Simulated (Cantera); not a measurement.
An isothermal, constant-pressure homogeneous reactor starts with 1.64 % C₂H₆, 2.12 % O₂, 96.2 % N₂, equivalence ratio 2.7, at 1475 K and 510 Torr.

Model: GRI-Mech 3.0 (53 species, 325 reactions), integrated in Cantera. The temperature is held fixed by assumption; the heat of reaction is taken as removed at once.

x: mole fraction; the columns are a selection and need not sum to one.

```csv
t (s),x C₂H₆,x O₂,x C₂H₂,x CH₃,x H
1.00e-6,0.0164,0.0212,<1e-12,1.13e-5,?
3.73e-6,0.0163,0.0212,1.47e-12,4.17e-5,?
1.39e-5,0.0163,0.0212,5.27e-10,0.000148,?
5.18e-5,0.0155,0.0211,8.78e-7,0.000428,?
0.000193,0.00889,0.0196,0.000197,0.000691,?
0.000720,0.000150,0.00730,0.00371,0.000408,?
0.00268,3.15e-5,0.00147,0.00442,0.000118,?
0.0100,8.65e-6,0.000374,0.00432,3.62e-5,?
0.0373,1.99e-6,9.09e-5,0.00428,1.19e-5,?
0.139,4.67e-7,1.53e-5,0.00426,4.78e-6,?
0.518,2.62e-7,3.99e-7,0.00424,3.44e-6,2.50e-6
1.93,2.33e-7,1.66e-12,0.00419,3.24e-6,2.53e-6
7.20,1.89e-7,<1e-12,0.00403,2.93e-6,2.60e-6
26.8,1.30e-7,<1e-12,0.00344,2.43e-6,2.71e-6
100,5.99e-8,<1e-12,0.00210,1.66e-6,2.87e-6
```

Task: Fill in the missing entries.

Result: 
- 1.00e-6, x H: 1.62e-8
- 3.73e-6, x H: 1.28e-7
- 1.39e-5, x H: 1.90e-6
- 5.18e-5, x H: 2.67e-5
- 0.000193, x H: 7.24e-5
- 0.000720, x H: 0.000247
- 0.00268, x H: 8.86e-5
- 0.0100, x H: 2.64e-5
- 0.0373, x H: 8.47e-6
- 0.139, x H: 3.39e-6
